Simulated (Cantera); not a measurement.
Silicon oxide and oxynitride deposition: Si2H6 + N2O

A closed system holds: 1 mol Si2H6, 0.39 mol N2O.

These are equilibrium values from Cantera (NASA tables, ideal gas, pure condensed phases), not measurements of a reactor. Candidate condensed phases: H2O, Si, SiO2, Si2N2O, Si3N4; 35 gas species. The feed counts by its element totals alone. Mutual solubility and eutectic melting of coexisting phases are not modelled. Kinetics and transport are ignored.

Stable condensed phases:

```
T in K \ P in Pa
              5     17     59    210    710   2400   8400  29000 100000
   1900       A      A      A      A      A      A      B      B      B
   1800       A      A      A      A      A      B      B      B      B
   1700       A      A      A      A      B      B      B      B      B
   1600       A      A      B      B      B      B      B      B      B
   1500       A      B      B      B      B      B      B      B      B
   1400       B      B      B      B      B      B      B      B      B
   1300       B      B      B      B      B      B      B      B      B
   1200       B      B      B      B      B      B      B      B      B
   1100       B      B      B      B      B      B      B      B      B
   1000       B      B      B      B      B      B      B      B      B
    900       B      B      B      B      B      B      B      B      B
    800       B      B      B      B      B      B      B      B      B
```

A: Si; B: Si + Si2N2O.
